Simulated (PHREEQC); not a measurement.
PHREEQC input (ion-association model, phreeqc.dat):

```
SOLUTION 1
  temp 25
  units mmol/kgw
  pH 7 charge
  S(6) 4.08
  Zn 3.5
  Cl 0.032
  K 0.032
  Mn(2) 0.58
END
```

Output (species under 1e-10 mol/kgw left out):

```
Initial solution 1.

-----------------------------Solution composition------------------------------

	Elements           Molality       Moles

	Cl                3.200e-05   3.200e-05
	K                 3.200e-05   3.200e-05
	Mn(2)             5.800e-04   5.800e-04
	S(6)              4.080e-03   4.080e-03
	Zn                3.500e-03   3.500e-03

----------------------------Description of solution----------------------------

                                       pH  =   5.893      Charge balance
                                       pe  =   4.000
    Specific Conductance (µS/cm,  25°C)  = 721
                        Density (g/cm³)  =   0.99771
                               Volume (L)  =   1.00296
                        Activity of water  =   1.000
                 Ionic strength (mol/kgw)  =   1.263e-02
                       Mass of water (kg)  =   1.000e+00
                 Total alkalinity (eq/kg)  =   4.241e-15
                       Temperature (°C)  =  25.00
                  Electrical balance (eq)  =   8.621e-14
 Percent error, 100*(Cat-|An|)/(Cat+|An|)  =   0.00
                               Iterations  =   5
                                  Total H  = 1.110124e+02
                                  Total O  = 5.552254e+01

----------------------------Distribution of species----------------------------

                                               Log       Log       Log    mole V
   Species          Molality    Activity  Molality  Activity     Gamma  cm³/mol

   H+              1.412e-06   1.279e-06    -5.850    -5.893    -0.043      0.00
   OH-             8.896e-09   7.915e-09    -8.051    -8.102    -0.051     -4.02
   H2O             5.551e+01   9.999e-01     1.744    -0.000     0.000     18.07
Cl            3.200e-05
   Cl-             3.181e-05   2.833e-05    -4.497    -4.548    -0.050     18.15
   ZnCl+           1.466e-07   1.307e-07    -6.834    -6.884    -0.050    -13.88
   MnCl+           3.948e-08   3.532e-08    -7.404    -7.452    -0.048     -3.03
   ZnOHCl          1.254e-09   1.257e-09    -8.902    -8.901     0.001     (0)
K             3.200e-05
   K+              3.156e-05   2.809e-05    -4.501    -4.551    -0.051      9.08
   KSO4-           4.409e-07   3.949e-07    -6.356    -6.403    -0.048     34.18
Mn(2)         5.800e-04
   Mn+2            4.714e-04   3.060e-04    -3.327    -3.514    -0.188    -19.70
   MnSO4           1.086e-04   1.089e-04    -3.964    -3.963     0.001     22.54
   MnCl+           3.948e-08   3.532e-08    -7.404    -7.452    -0.048     -3.03
   MnOH+           6.875e-09   6.151e-09    -8.163    -8.211    -0.048     (0)
S(6)          4.080e-03
   SO4-2           3.128e-03   2.001e-03    -2.505    -2.699    -0.194     14.82
   ZnSO4           8.016e-04   8.039e-04    -3.096    -3.095     0.001     21.71
   MnSO4           1.086e-04   1.089e-04    -3.964    -3.963     0.001     22.54
   Zn(SO4)2-2      2.064e-05   1.307e-05    -4.685    -4.884    -0.198    -12.74
   KSO4-           4.409e-07   3.949e-07    -6.356    -6.403    -0.048     34.18
   HSO4-           2.788e-07   2.487e-07    -6.555    -6.604    -0.050     40.35
Zn            3.500e-03
   Zn+2            2.676e-03   1.714e-03    -2.573    -2.766    -0.194    -25.12
   ZnSO4           8.016e-04   8.039e-04    -3.096    -3.095     0.001     21.71
   Zn(SO4)2-2      2.064e-05   1.307e-05    -4.685    -4.884    -0.198    -12.74
   ZnOH+           1.647e-06   1.470e-06    -5.783    -5.833    -0.050     (0)
   ZnCl+           1.466e-07   1.307e-07    -6.834    -6.884    -0.050    -13.88
   Zn(OH)2         1.316e-08   1.319e-08    -7.881    -7.880     0.001     (0)
   ZnOHCl          1.254e-09   1.257e-09    -8.902    -8.901     0.001     (0)

------------------------------Saturation indices-------------------------------

  Phase               SI** log IAP   log K(298 K,   1 atm)

  H2(g)           -19.84    -22.94   -3.10  H2
  H2O(g)           -1.50     -0.00    1.50  H2O
  Hausmannite     -16.43     44.60   61.03  Mn3O4
  Manganite        -7.17     18.17   25.34  MnOOH
  O2(g)           -43.61    -46.51   -2.89  O2
  Pyrochroite      -6.93      8.27   15.20  Mn(OH)2
  Pyrolusite      -13.32     28.06   41.38  MnO2:H2O
  Sylvite         -10.00     -9.10    0.90  KCl
  Zn(OH)2(e)       -2.48      9.02   11.50  Zn(OH)2

**For a gas, SI = log10(fugacity). Fugacity = pressure * phi / 1 atm.
  For ideal gases, phi = 1.
```

No solid was allowed to form. Rows of some solids may be left out of the saturation table. The pe isn't typed and stays at its default of 4, so the indices of metals, sulfur and redox gases mean little.
